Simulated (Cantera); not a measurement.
Input: 1 mol acetone, 0.65 mol H2, held at 2925 K and 100 Torr.

These are equilibrium values from Cantera (NASA tables, ideal gas, pure condensed phases), not measurements of a reactor. Candidate condensed phases: C, C6H6, C7H8, C8H18, H2O; 110 gas species. The feed counts by its element totals alone. Kinetics and transport are ignored.

Base state: H2 0.533, H 0.249, CO 0.188, C2H2 (acetylene) 0.0265, C2H 0.00191, C3 0.00103, C4H2 0.000550, C 0.000183 (mole fractions); condensed: C(graphite).

### Question
What changes in the equilibrium state with this change: pressure from 100 Torr to 31.5 Torr?

### Answer
```json
[
 {"species": "H2", "before": "0.533", "after": "0.410"},
 {"species": "H", "before": "0.249", "after": "0.390"},
 {"species": "CO", "before": "0.188", "after": "0.172"},
 {"species": "C2H2 (acetylene)", "before": "0.0265", "after": "0.0204"},
 {"species": "C", "before": "0.000183", "after": "0.000580"},
 {"species": "C5", "before": "1.49e-5", "after": "4.74e-5"},
 {"species": "C2", "before": "0.000103", "after": "0.000327"},
 {"species": "C3", "before": "0.00103", "after": "0.00327"},
 {"species": "C(graphite), mol", "before": "1.67", "after": "1.65"}
]
```

### Question
What changes in the equilibrium state with this change: acetone replaced by C3H6?

### Answer
```csv
species,before,after
H2,0.533,0.680
H,0.249,0.282
C2H2 (acetylene),0.0265,0.0338
CO,0.188,0
CH3,2.42e-5,3.49e-5
C2H2 (vinylidene),6.99e-5,8.93e-5
CH2,2.60e-5,3.32e-5
C4H2,0.000550,0.000702
"C(graphite), mol",1.67,2.66
```

### Question
What changes in the equilibrium state with this change: pressure from 100 Torr to 1050 Torr?

### Answer
```tsv
species	before	after
H2	0.533	0.673
CO	0.188	0.206
H	0.249	0.0864
C2H2 (acetylene)	0.0265	0.0335
CH4	3.20e-6	5.36e-5
C3	0.00103	9.81e-5
C5	1.49e-5	1.42e-6
C	0.000183	1.74e-5
C2	0.000103	9.82e-6
C(graphite), mol	1.67	1.65
```
